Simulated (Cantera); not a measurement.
An adiabatic, constant-volume homogeneous reactor starts with CH₄ : H₂ : O₂ : N₂ : H₂O = 1 : 0.36 : 1.98 : 7.45 : 0.23 (molar parts), equivalence ratio 1.1, at 1700 K and 1.00 bar. Integrator tolerance rtol = 1e-08.

Cantera simulation using GRI-Mech 3.0 (53 species, 325 reactions); the numbers are that mechanism's predictions, not measurements.

Task: What does this change do: O2 1.98 to 1.2 parts?

Result: 
| quantity | before | after |
|---|---|---|
| time of steepest temperature rise | 0.102 ms | 0.170 ms |
| temperature at 0.100 s | 2954 K | 2709 K |
| equilibrium temperature | 2954 K | 2709 K |
| x(CH₄) at 0.100 s | <1e-12 (gas-phase equilibrium <1e-12) | 2.43e-12 (gas-phase equilibrium 2.76e-12) |
| x(H₂) at 0.100 s | 0.0366 (gas-phase equilibrium 0.0366) | 0.0975 (gas-phase equilibrium 0.0975) |
| x(O₂) at 0.100 s | 0.0158 (gas-phase equilibrium 0.0158) | 0.000221 (gas-phase equilibrium 0.000221) |
| x(HCO) at 0.100 s | 1.53e-7 (gas-phase equilibrium 1.53e-7) | 1.96e-7 (gas-phase equilibrium 1.96e-7) |
| x(H₂O₂) at 0.100 s | 4.45e-7 (gas-phase equilibrium 4.45e-7) | 2.62e-8 (gas-phase equilibrium 2.62e-8) |
| x(CH₂O) at 0.100 s | 1.45e-9 (gas-phase equilibrium 1.45e-9) | 5.12e-9 (gas-phase equilibrium 5.12e-9) |
| x(H) at 0.100 s | 0.0194 (gas-phase equilibrium 0.0194) | 0.0140 (gas-phase equilibrium 0.0140) |

Task: What does this change do: initial temperature 1700 to 1800 K?

Result: 
```tsv
quantity	before	after
time of steepest temperature rise	0.102 ms	61.6 µs
temperature at 0.100 s	2954 K	2977 K
equilibrium temperature	2954 K	2977 K
x(CH₄) at 0.100 s	<1e-12 (gas-phase equilibrium <1e-12)	<1e-12 (gas-phase equilibrium <1e-12)
x(H₂) at 0.100 s	0.0366 (gas-phase equilibrium 0.0366)	0.0383 (gas-phase equilibrium 0.0383)
x(O₂) at 0.100 s	0.0158 (gas-phase equilibrium 0.0158)	0.0166 (gas-phase equilibrium 0.0166)
x(HCO) at 0.100 s	1.53e-7 (gas-phase equilibrium 1.53e-7)	1.65e-7 (gas-phase equilibrium 1.65e-7)
x(H₂O₂) at 0.100 s	4.45e-7 (gas-phase equilibrium 4.45e-7)	4.49e-7 (gas-phase equilibrium 4.49e-7)
x(CH₂O) at 0.100 s	1.45e-9 (gas-phase equilibrium 1.45e-9)	1.49e-9 (gas-phase equilibrium 1.49e-9)
x(H) at 0.100 s	0.0194 (gas-phase equilibrium 0.0194)	0.0218 (gas-phase equilibrium 0.0218)
```
